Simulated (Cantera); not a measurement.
**Counterflow diffusion flame**

A counterflow diffusion flame at 2180 Torr, nozzles 20 mm apart: fuel side 100 % C2H4 at 575 K, oxidiser side 25.0 % O2, 75.0 % N2 at 823 K, fuel mass flux 1.2 times the oxidiser's; mixture-averaged transport, no radiation.

Model: GRI-Mech 3.0 (53 species, 325 reactions), integrated in Cantera. GRI-Mech 3.0 was tuned for natural gas; its chemistry of ethylene as a main component is partial and can be far from experiment. GRI-Mech 3.0 has no aromatics or soot, which form on the fuel side of real flames. The maximum strain rate includes the flame's own expansion and is several times the mean.

```json
[
 {"oxidiser flux (kg/m²/s)": "0.72", "max strain (1/s)": "291", "mean strain (1/s)": "54.7", "T max (K)": "2673", "peak x OH": "0.0153", "peak x H": "0.00596", "peak x NO": "0.00261", "peak x CO": "0.167", "peak x C2H2": "0.108"},
 {"oxidiser flux (kg/m²/s)": "0.95", "max strain (1/s)": "380", "mean strain (1/s)": "72.1", "T max (K)": "2660", "peak x OH": "0.0154", "peak x H": "0.00607", "peak x NO": "0.00218", "peak x CO": "0.163", "peak x C2H2": "0.109"},
 {"oxidiser flux (kg/m²/s)": "1.2", "max strain (1/s)": "477", "mean strain (1/s)": "91.1", "T max (K)": "2646", "peak x OH": "0.0154", "peak x H": "0.00616", "peak x NO": "0.00187", "peak x CO": "0.159", "peak x C2H2": "0.109"},
 {"oxidiser flux (kg/m²/s)": "1.6", "max strain (1/s)": "631", "mean strain (1/s)": "121", "T max (K)": "2628", "peak x OH": "0.0155", "peak x H": "0.00630", "peak x NO": "0.00157", "peak x CO": "0.154", "peak x C2H2": "0.109"},
 {"oxidiser flux (kg/m²/s)": "2.1", "max strain (1/s)": "821", "mean strain (1/s)": "159", "T max (K)": "2611", "peak x OH": "0.0156", "peak x H": "0.00647", "peak x NO": "0.00137", "peak x CO": "0.151", "peak x C2H2": "0.109"},
 {"oxidiser flux (kg/m²/s)": "2.8", "max strain (1/s)": "1080", "mean strain (1/s)": "213", "T max (K)": "2593", "peak x OH": "0.0157", "peak x H": "0.00668", "peak x NO": "0.00121", "peak x CO": "0.147", "peak x C2H2": "0.109"},
 {"oxidiser flux (kg/m²/s)": "3.6", "max strain (1/s)": "1380", "mean strain (1/s)": "273", "T max (K)": "2579", "peak x OH": "0.0158", "peak x H": "0.00691", "peak x NO": "0.00110", "peak x CO": "0.144", "peak x C2H2": "0.109"},
 {"oxidiser flux (kg/m²/s)": "4.7", "max strain (1/s)": "1790", "mean strain (1/s)": "357", "T max (K)": "2565", "peak x OH": "0.0159", "peak x H": "0.00717", "peak x NO": "0.00101", "peak x CO": "0.141", "peak x C2H2": "0.109"},
 {"oxidiser flux (kg/m²/s)": "6.1", "max strain (1/s)": "2300", "mean strain (1/s)": "463", "T max (K)": "2552", "peak x OH": "0.0159", "peak x H": "0.00744", "peak x NO": "0.000930", "peak x CO": "0.138", "peak x C2H2": "0.108"}
]
```
x: mole fraction; the columns are a selection and need not sum to one.
